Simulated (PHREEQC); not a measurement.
Part of a PHREEQC output (ion-association model, wateq4f.dat) (species under 1e-09 mol/kgw left out):

```
Initial solution 1.

-----------------------------Solution composition------------------------------

	Elements           Molality       Moles

	As(5)             1.200e-04   1.200e-04
	C(4)              3.900e-02   3.900e-02
	Cl                9.050e-03   9.050e-03
	Fe(3)             2.800e-03   2.800e-03
	Na                3.965e-02   3.965e-02

----------------------------Description of solution----------------------------

                                       pH  =   6.831      Charge balance
                                       pe  =   4.000
                        Activity of water  =   0.998
                 Ionic strength (mol/kgw)  =   3.949e-02
                       Mass of water (kg)  =   1.000e+00
                 Total alkalinity (eq/kg)  =   3.328e-02
                       Total CO2 (mol/kg)  =   3.900e-02
                       Temperature (°C)  =  90.00
                  Electrical balance (eq)  =   1.515e-13
 Percent error, 100*(Cat-|An|)/(Cat+|An|)  =   0.00
                               Iterations  =   6
                                  Total H  = 1.110511e+02
                                  Total O  = 5.562336e+01

----------------------------Distribution of species----------------------------

                                               Log       Log       Log    mole V
   Species          Molality    Activity  Molality  Activity     Gamma  cm³/mol

   OH-             3.120e-06   2.513e-06    -5.506    -5.600    -0.094     (0)
   H+              1.742e-07   1.475e-07    -6.759    -6.831    -0.072      0.00
   H2O             5.551e+01   9.985e-01     1.744    -0.001     0.000     18.66
As(5)         1.200e-04
   HAsO4-2         6.292e-05   2.745e-05    -4.201    -4.562    -0.360     (0)
   H2AsO4-         5.707e-05   4.638e-05    -4.244    -4.334    -0.090     (0)
   AsO4-3          1.002e-08   1.550e-09    -7.999    -8.810    -0.811     (0)
   H3AsO4          2.253e-09   2.273e-09    -8.647    -8.643     0.004     (0)
C(4)          3.900e-02
   HCO3-           2.984e-02   2.452e-02    -1.525    -1.610    -0.085     (0)
   CO2             8.573e-03   8.651e-03    -2.067    -2.063     0.004     (0)
   NaHCO3          4.355e-04   4.395e-04    -3.361    -3.357     0.004     (0)
   NaCO3-          1.298e-04   1.067e-04    -3.887    -3.972    -0.085     (0)
   CO3-2           2.670e-05   1.218e-05    -4.574    -4.914    -0.341     (0)
Cl            9.050e-03
   Cl-             9.050e-03   7.298e-03    -2.043    -2.137    -0.093     (0)
Fe(3)         2.800e-03
   Fe(OH)3         2.329e-03   2.350e-03    -2.633    -2.629     0.004     (0)
   Fe(OH)2+        3.203e-04   2.632e-04    -3.494    -3.580    -0.085     (0)
   Fe(OH)4-        1.508e-04   1.239e-04    -3.822    -3.907    -0.085     (0)
   FeOH+2          3.455e-08   1.552e-08    -7.462    -7.809    -0.348     (0)
Na            3.965e-02
   Na+             3.908e-02   3.187e-02    -1.408    -1.497    -0.089     (0)
   NaHCO3          4.355e-04   4.395e-04    -3.361    -3.357     0.004     (0)
   NaCO3-          1.298e-04   1.067e-04    -3.887    -3.972    -0.085     (0)

------------------------------Saturation indices-------------------------------

  Phase               SI** log IAP   log K(363 K,   1 atm)

  As2O5(cr)       -24.52    -17.28    7.24  As2O5
  CO2(g)           -0.12     -2.06   -1.94  CO2
  Fe(OH)2.7Cl.3     7.03      3.99   -3.04  Fe(OH)2.7Cl0.3
  Fe(OH)3(a)        1.79      6.68    4.89  Fe(OH)3
  Goethite          9.58      6.68   -2.90  FeOOH
  H2(g)           -21.66    -25.04   -3.38  H2
  H2O(g)           -0.13     -0.00    0.13  H2O
  Halite           -5.34     -3.63    1.70  NaCl
  Hematite         21.41     13.36   -8.05  Fe2O3
  Maghemite         6.97     13.36    6.39  Fe2O3
  Nahcolite        -3.05     -3.11   -0.06  NaHCO3
  Natron           -8.67     -7.91    0.75  Na2CO3:10H2O
  O2(g)           -21.96    -25.07   -3.11  O2
  Scorodite        -2.38    -22.63  -20.25  FeAsO4:2H2O
  Thermonatrite    -7.67     -7.91   -0.24  Na2CO3:H2O
  Trona            -7.86    -11.02   -3.16  NaHCO3:Na2CO3:2H2O

**For a gas, SI = log10(fugacity). Fugacity = pressure * phi / 1 atm.
  For ideal gases, phi = 1.
```

### Question
What share of the C does its main species hold, and what mean charge does dissolved C carry?

### Answer
HCO3- holds 77 % of the C; over all its species the charge per C is -0.77.

This is a speciation only: nothing precipitates in the calculation. Examples of supersaturated solids here: Hematite (slow to form), Goethite (slow to form). Others may be too. Complexes and solids missing from the database can't appear. The database's scorodite may be far more soluble than the real mineral, and it has no iron arsenate complexes; the constant wasn't checked at its source. At this temperature some constants are extrapolated from 25 °C, and those without enthalpy data are left unchanged. Rows of some solids may be left out of the saturation table. The pe isn't typed and stays at its default of 4, so the indices of metals, sulfur and redox gases mean little. Solids whose constants lack an enthalpy keep their 25 °C log K in the table.
